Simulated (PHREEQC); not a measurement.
Part of a PHREEQC output (ion-association model, wateq4f.dat) (species under 1e-09 mol/kgw left out):

```
Initial solution 1.

-----------------------------Solution composition------------------------------

	Elements           Molality       Moles

	Ag                2.100e-03   2.100e-03
	Cu(2)             5.800e-04   5.800e-04
	F                 2.116e-03   2.116e-03
	Na                5.200e-06   5.200e-06
	S(6)              5.800e-04   5.800e-04
	Si                2.600e-06   2.600e-06

----------------------------Description of solution----------------------------

                                       pH  =   5.447      Charge balance
                                       pe  =   4.000
                        Activity of water  =   1.000
                 Ionic strength (mol/kgw)  =   4.218e-03
                       Mass of water (kg)  =   1.000e+00
                 Total alkalinity (eq/kg)  =  -1.040e-05
                       Temperature (°C)  =  25.00
                  Electrical balance (eq)  =   9.996e-16
 Percent error, 100*(Cat-|An|)/(Cat+|An|)  =   0.00
                               Iterations  =   9
                                  Total H  = 1.110125e+02
                                  Total O  = 5.550855e+01

----------------------------Distribution of species----------------------------

                                               Log       Log       Log    mole V
   Species          Molality    Activity  Molality  Activity     Gamma  cm³/mol

   H+              3.807e-06   3.571e-06    -5.419    -5.447    -0.028      0.00
   OH-             3.010e-09   2.803e-09    -8.521    -8.552    -0.031     (0)
   H2O             5.551e+01   9.999e-01     1.744    -0.000     0.000     18.07
Ag            2.100e-03
   Ag+             2.075e-03   1.935e-03    -2.683    -2.713    -0.030     (0)
   AgSO4-          1.629e-05   1.518e-05    -4.788    -4.819    -0.030     (0)
   AgF             8.583e-06   8.592e-06    -5.066    -5.066     0.000     (0)
Cu(2)         5.800e-04
   Cu+2            5.283e-04   4.031e-04    -3.277    -3.395    -0.117     (0)
   CuSO4           3.309e-05   3.313e-05    -4.480    -4.480     0.000     (0)
   CuF+            1.525e-05   1.422e-05    -4.817    -4.847    -0.030     (0)
   CuOH+           1.211e-06   1.129e-06    -5.917    -5.947    -0.031     (0)
   Cu2(OH)2+2      7.382e-07   5.576e-07    -6.132    -6.254    -0.122     (0)
   Cu(OH)2         6.599e-07   6.605e-07    -6.181    -6.180     0.000     (0)
F             2.116e-03
   F-              2.081e-03   1.939e-03    -2.682    -2.713    -0.031     (0)
   CuF+            1.525e-05   1.422e-05    -4.817    -4.847    -0.030     (0)
   HF              1.037e-05   1.038e-05    -4.984    -4.984     0.000     (0)
   AgF             8.583e-06   8.592e-06    -5.066    -5.066     0.000     (0)
   HF2-            8.290e-08   7.722e-08    -7.081    -7.112    -0.031     (0)
   NaF             5.389e-09   5.395e-09    -8.268    -8.268     0.000     (0)
Na            5.200e-06
   Na+             5.184e-06   4.836e-06    -5.285    -5.316    -0.030     (0)
   NaSO4-          1.045e-08   9.755e-09    -7.981    -8.011    -0.030     (0)
   NaF             5.389e-09   5.395e-09    -8.268    -8.268     0.000     (0)
S(6)          5.800e-04
   SO4-2           5.305e-04   4.025e-04    -3.275    -3.395    -0.120     (0)
   CuSO4           3.309e-05   3.313e-05    -4.480    -4.480     0.000     (0)
   AgSO4-          1.629e-05   1.518e-05    -4.788    -4.819    -0.030     (0)
   HSO4-           1.498e-07   1.397e-07    -6.825    -6.855    -0.030     (0)
   NaSO4-          1.045e-08   9.755e-09    -7.981    -8.011    -0.030     (0)
Si            2.600e-06
   H4SiO4          2.600e-06   2.602e-06    -5.585    -5.585     0.000     (0)

------------------------------Saturation indices-------------------------------

  Phase               SI** log IAP   log K(298 K,   1 atm)

  Ag2O             -7.11      5.47   12.58  Ag2O
  AgF:4H2O         -5.98     -5.43    0.55  AgF:4H2O
  AgMetal           6.80     -6.71  -13.51  Ag
  Antlerite        -0.08      8.21    8.29  Cu3(OH)4SO4
  Brochantite       0.37     15.71   15.34  Cu4(OH)6SO4
  Chalcanthite     -4.15     -6.79   -2.64  CuSO4:5H2O
  Chalcedony       -2.03     -5.58   -3.55  SiO2
  Cristobalite     -2.00     -5.58   -3.59  SiO2
  Cu(OH)2          -1.14      7.50    8.64  Cu(OH)2
  CuF2             -8.20     -8.82   -0.62  CuF2
  CuF2:2H2O        -4.27     -8.82   -4.55  CuF2:2H2O
  CuOCuSO4        -10.82      0.71   11.53  CuO:CuSO4
  CuSO4            -9.80     -6.79    3.01  CuSO4
  Dioptase         -4.58      1.92    6.50  CuSiO3:H2O
  H2(g)           -18.89    -22.04   -3.15  H2
  H2O(g)           -1.51     -0.00    1.51  H2O
  Langite          -1.08     15.71   16.79  Cu4(OH)6SO4:H2O
  Mirabilite      -12.91    -14.03   -1.11  Na2SO4:10H2O
  O2(g)           -45.40    -48.29   -2.89  O2
  Quartz           -1.60     -5.58   -3.98  SiO2
  Silicagel        -2.57     -5.58   -3.02  SiO2
  SiO2(a)          -2.87     -5.58   -2.71  SiO2
  Tenorite         -0.12      7.50    7.62  CuO
  Thenardite      -13.85    -14.03   -0.18  Na2SO4

**For a gas, SI = log10(fugacity). Fugacity = pressure * phi / 1 atm.
  For ideal gases, phi = 1.
```

### Question
What share of the S does its main species hold, and what mean charge does dissolved S carry?

### Answer
SO4-2 holds 91 % of the S; over all its species the charge per S is -1.86.

No solid was allowed to form. Saturation is exceeded, for instance for Brochantite; the values hold only as long as no solid forms. SiF6-2 is the database's only silicon fluoride. Rows of some solids may be left out of the saturation table. The pe isn't typed and stays at its default of 4, so the indices of metals, sulfur and redox gases mean little.
